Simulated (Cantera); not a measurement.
Mixture: CH3OH : O2 : N2 = 1 : 3 : 11.3 (molar parts), equivalence ratio 0.50, at 10.0 bar, adiabatic and at constant pressure. Ignition delay is the time to a rise of 400 K.

Detailed kinetics in Cantera: GRI-Mech 3.0 (53 species, 325 reactions). GRI-Mech 3.0 was tuned for natural gas; its chemistry of methanol as a main component is partial and can be far from experiment.

At T0 = 1425 K, what is the delay, and which 5 reactions control it most (d ln τ / d ln k, from doubling and halving each rate constant)?

The delay is 83.0 µs.
```
reaction                          d ln τ / d ln k  faster rate
--------------------------------  ---------------  -----------
2 OH (+M) <=> H2O2 (+M)                     -0.27  shortens it
CH2O + HO2 <=> H2O2 + HCO                   -0.23  shortens it
H + O2 <=> O + OH                           -0.19  shortens it
CH3 + OH (+M) <=> CH3OH (+M)                -0.17  shortens it
CH2(S) + H2O (+M) <=> CH3OH (+M)            -0.15  shortens it
```
